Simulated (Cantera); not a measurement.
A closed system holds: 1 mol Si, 0.77 mol NH₃, 19 mol CO, at 133 Pa.

These are equilibrium values from Cantera (NASA tables, ideal gas, pure condensed phases), not measurements of a reactor. Candidate condensed phases: C, C₆H₆, C₇H₈, C₈H₁₈, H₂O, Si, SiC, SiO₂, Si₂N₂O, Si₃N₄; 151 gas species. Mutual solubility and eutectic melting of coexisting phases are not modelled. The tables hold silica as quartz up to 1696 K and as liquid above; real silica turns to tridymite and cristobalite and melts near 1996 K. Kinetics and transport are ignored.

Q: What share of the Si ends up in condensed phases as a function of T (K), at 848, 948, 1048, 1148, 1248, 1348, 1448, 1548, 1648, 1748, 1848, 1948, 2048?

A: 
| T (K) | Si condensed (%) | as |
|---|---|---|
| 848 | 100.0 | SiO₂(β-quartz) |
| 948 | 100.0 | SiO₂(β-quartz) |
| 1048 | 100.0 | SiO₂(β-quartz) |
| 1148 | 100.0 | SiO₂(β-quartz) |
| 1248 | 100.0 | SiO₂(β-quartz) |
| 1348 | 98.0 | SiC(s) + Si₂N₂O(s) |
| 1448 | 75.8 | SiC(s) + Si₂N₂O(s) |
| 1548 | 50.0 | SiC(s) |
| 1648 | 50.0 | SiC(s) |
| 1748 | 49.9 | SiC(s) |
| 1848 | 49.5 | SiC(s) |
| 1948 | 48.2 | SiC(s) |
| 2048 | 42.7 | SiC(s) |
